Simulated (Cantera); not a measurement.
Input (Python, Cantera) and output of one run.

```python
import numpy as np
import cantera as ct

gas_names = """
    AL ALH ALN ALO ALOH ALO2 ALO2H AL2 AL2O AL2O2 H HALO HNO HNO2 HNO3 HO2 H2 H2O H2O2 N NH NH2 NH3
    NH2OH NO NO2 NO3 N2 N2H2 N2H4 N2O O OH O2 O3
""".split()
cond_names = """
    AL(cr) AL(L) ALN(s) AL2O3(a) AL2O3(L) H2O(s) H2O(L)
""".split()


# ... load() reads the species with a 1 bar reference pressure and builds the phases ...
atoms = {
    'AlN': {'AL': 1, 'N': 1},
    'H2': {'H': 2},
    'O2': {'O': 2},
}
top_T = {'ALN(s)': 2750}  # K; cautious upper limits of use, not melting points


# ... equilibrate(T, P, feed) seeds the gas with the atoms and calls Mixture.equilibrate('TP', solver="vcs", rtol=1e-11, max_steps=5000) ...
results = []
P = 10000  # Pa
for T in [1073, 1173, 1273, 1373, 1473, 1573, 1673, 1773, 1873, 1973, 2073, 2173]:
    for m in [0.16, 0.22, 0.31, 0.43, 0.6, 0.84, 1.2, 1.6, 2.3, 3.2, 4.5, 6.3]:
        feed = {'AlN': 1, 'H2': 930, 'O2': m}  # mol
        mix = equilibrate(T, P, feed)
        results.append((T, P, feed, dict(zip(mix.species_names, mix.species_moles))))

for T, P, feed, n in results:
    print(f"{T:7g} {feed['O2']:10.4g}  " + (" + ".join(c for c in cond_names if n.get(c, 0) > 1e-12) or "gas only"))
```

It prints:

```
   1073       0.16  ALN(s) + AL2O3(a)
   1073       0.22  ALN(s) + AL2O3(a)
   1073       0.31  ALN(s) + AL2O3(a)
   1073       0.43  ALN(s) + AL2O3(a)
   1073        0.6  ALN(s) + AL2O3(a)
   1073       0.84  AL2O3(a)
   1073        1.2  AL2O3(a)
   1073        1.6  AL2O3(a)
   1073        2.3  AL2O3(a)
   1073        3.2  AL2O3(a)
   1073        4.5  AL2O3(a)
   1073        6.3  AL2O3(a)
   1173       0.16  ALN(s) + AL2O3(a)
   1173       0.22  ALN(s) + AL2O3(a)
   1173       0.31  ALN(s) + AL2O3(a)
   1173       0.43  ALN(s) + AL2O3(a)
   1173        0.6  ALN(s) + AL2O3(a)
   1173       0.84  AL2O3(a)
   1173        1.2  AL2O3(a)
   1173        1.6  AL2O3(a)
   1173        2.3  AL2O3(a)
   1173        3.2  AL2O3(a)
   1173        4.5  AL2O3(a)
   1173        6.3  AL2O3(a)
   1273       0.16  ALN(s) + AL2O3(a)
   1273       0.22  ALN(s) + AL2O3(a)
   1273       0.31  ALN(s) + AL2O3(a)
   1273       0.43  ALN(s) + AL2O3(a)
   1273        0.6  ALN(s) + AL2O3(a)
   1273       0.84  AL2O3(a)
   1273        1.2  AL2O3(a)
   1273        1.6  AL2O3(a)
   1273        2.3  AL2O3(a)
   1273        3.2  AL2O3(a)
   1273        4.5  AL2O3(a)
   1273        6.3  AL2O3(a)
   1373       0.16  ALN(s) + AL2O3(a)
   1373       0.22  ALN(s) + AL2O3(a)
   1373       0.31  ALN(s) + AL2O3(a)
   1373       0.43  ALN(s) + AL2O3(a)
   1373        0.6  ALN(s) + AL2O3(a)
   1373       0.84  AL2O3(a)
   1373        1.2  AL2O3(a)
   1373        1.6  AL2O3(a)
   1373        2.3  AL2O3(a)
   1373        3.2  AL2O3(a)
   1373        4.5  AL2O3(a)
   1373        6.3  AL2O3(a)
   1473       0.16  ALN(s) + AL2O3(a)
   1473       0.22  ALN(s) + AL2O3(a)
   1473       0.31  ALN(s) + AL2O3(a)
   1473       0.43  ALN(s) + AL2O3(a)
   1473        0.6  ALN(s) + AL2O3(a)
   1473       0.84  AL2O3(a)
   1473        1.2  AL2O3(a)
   1473        1.6  AL2O3(a)
   1473        2.3  AL2O3(a)
   1473        3.2  AL2O3(a)
   1473        4.5  AL2O3(a)
   1473        6.3  AL2O3(a)
   1573       0.16  ALN(s) + AL2O3(a)
   1573       0.22  ALN(s) + AL2O3(a)
   1573       0.31  ALN(s) + AL2O3(a)
   1573       0.43  ALN(s) + AL2O3(a)
   1573        0.6  ALN(s) + AL2O3(a)
   1573       0.84  AL2O3(a)
   1573        1.2  AL2O3(a)
   1573        1.6  AL2O3(a)
   1573        2.3  AL2O3(a)
   1573        3.2  AL2O3(a)
   1573        4.5  AL2O3(a)
   1573        6.3  AL2O3(a)
   1673       0.16  ALN(s) + AL2O3(a)
   1673       0.22  ALN(s) + AL2O3(a)
   1673       0.31  ALN(s) + AL2O3(a)
   1673       0.43  ALN(s) + AL2O3(a)
   1673        0.6  ALN(s) + AL2O3(a)
   1673       0.84  AL2O3(a)
   1673        1.2  AL2O3(a)
   1673        1.6  AL2O3(a)
   1673        2.3  AL2O3(a)
   1673        3.2  AL2O3(a)
   1673        4.5  AL2O3(a)
   1673        6.3  AL2O3(a)
   1773       0.16  ALN(s) + AL2O3(a)
   1773       0.22  ALN(s) + AL2O3(a)
   1773       0.31  ALN(s) + AL2O3(a)
   1773       0.43  ALN(s) + AL2O3(a)
   1773        0.6  AL2O3(a)
   1773       0.84  AL2O3(a)
   1773        1.2  AL2O3(a)
   1773        1.6  AL2O3(a)
   1773        2.3  AL2O3(a)
   1773        3.2  AL2O3(a)
   1773        4.5  AL2O3(a)
   1773        6.3  AL2O3(a)
   1873       0.16  AL2O3(a)
   1873       0.22  AL2O3(a)
   1873       0.31  AL2O3(a)
   1873       0.43  AL2O3(a)
   1873        0.6  AL2O3(a)
   1873       0.84  AL2O3(a)
   1873        1.2  AL2O3(a)
   1873        1.6  AL2O3(a)
   1873        2.3  AL2O3(a)
   1873        3.2  AL2O3(a)
   1873        4.5  AL2O3(a)
   1873        6.3  AL2O3(a)
   1973       0.16  AL2O3(a)
   1973       0.22  AL2O3(a)
   1973       0.31  AL2O3(a)
   1973       0.43  AL2O3(a)
   1973        0.6  AL2O3(a)
   1973       0.84  AL2O3(a)
   1973        1.2  AL2O3(a)
   1973        1.6  AL2O3(a)
   1973        2.3  AL2O3(a)
   1973        3.2  AL2O3(a)
   1973        4.5  AL2O3(a)
   1973        6.3  AL2O3(a)
   2073       0.16  gas only
   2073       0.22  gas only
   2073       0.31  AL2O3(a)
   2073       0.43  AL2O3(a)
   2073        0.6  AL2O3(a)
   2073       0.84  AL2O3(a)
   2073        1.2  AL2O3(a)
   2073        1.6  AL2O3(a)
   2073        2.3  AL2O3(a)
   2073        3.2  AL2O3(a)
   2073        4.5  AL2O3(a)
   2073        6.3  AL2O3(a)
   2173       0.16  gas only
   2173       0.22  gas only
   2173       0.31  gas only
   2173       0.43  gas only
   2173        0.6  AL2O3(a)
   2173       0.84  AL2O3(a)
   2173        1.2  AL2O3(a)
   2173        1.6  AL2O3(a)
   2173        2.3  AL2O3(a)
   2173        3.2  AL2O3(a)
   2173        4.5  AL2O3(a)
   2173        6.3  AL2O3(a)
```

These are equilibrium values from Cantera (NASA tables, ideal gas, pure condensed phases), not measurements of a reactor. Mutual solubility and eutectic melting of coexisting phases are not modelled. Condensed phases not in the tables: aluminium oxynitride.
